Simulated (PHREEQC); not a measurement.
Consider water at 70 °C with 0.048 mol/kgw Na2HAsO4. It is in equilibrium with CO2 at log p = -3.4 (atm). Otherwise closed; pH follows from the charge balance.

Equilibrium calculation in PHREEQC: ion-association model, wateq4f.dat.

No solid was allowed to form.

Predict the pH, ionic strength.

pH 8.28; ionic strength 0.143 mol/kgw.

In which forms is C present?

HCO3- 83 %, NaCO3- 11 %, CO3-2 2.8 %, NaHCO3 2.4 %, CO2 0.6 % of the C.

Away from 25 °C the constants follow the database's enthalpies or fits; those with neither stay at their 25 °C values.
